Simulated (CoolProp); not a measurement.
A single-stage vapour-compression cycle with the fluid: evaporating at 224.15 K (dew point), condensing at 276.15 K (bubble point), superheat 5 K, subcooling 2 K, compressor efficiency 0.7, no pressure losses. The same conditions are run with several fluids, on thermodynamics alone (safety and materials aside).

Computed with CoolProp (reference Helmholtz-energy equation of state of each fluid (fluoroethane (R161): Wu 2012; R1234yf: Lemmon 2022; vinyl chloride: Thol 2022; dimethyl ether: Wu 2011; R134a: Tillner-Roth 1994; isobutene: Lemmon 2005)).

```json
[
 {"fluid": "fluoroethane (R161)", "cooling COP": "2.49", "pressure ratio": "8.29", "discharge temperature (K)": "347.7", "refrigerating effect (kJ/kg)": "341", "volumetric capacity (kJ/m³)": "510"},
 {"fluid": "R1234yf", "cooling COP": "2.41", "pressure ratio": "8.89", "discharge temperature (K)": "301.6", "refrigerating effect (kJ/kg)": "133", "volumetric capacity (kJ/m³)": "319"},
 {"fluid": "vinyl chloride", "cooling COP": "2.52", "pressure ratio": "10.6", "discharge temperature (K)": "375.3", "refrigerating effect (kJ/kg)": "313", "volumetric capacity (kJ/m³)": "189"},
 {"fluid": "dimethyl ether", "cooling COP": "2.53", "pressure ratio": "9.57", "discharge temperature (K)": "341.8", "refrigerating effect (kJ/kg)": "386", "volumetric capacity (kJ/m³)": "293"},
 {"fluid": "R134a", "cooling COP": "2.47", "pressure ratio": "10.4", "discharge temperature (K)": "321.0", "refrigerating effect (kJ/kg)": "171", "volumetric capacity (kJ/m³)": "290"},
 {"fluid": "isobutene", "cooling COP": "2.54", "pressure ratio": "10.8", "discharge temperature (K)": "318.4", "refrigerating effect (kJ/kg)": "327", "volumetric capacity (kJ/m³)": "133"}
]
```
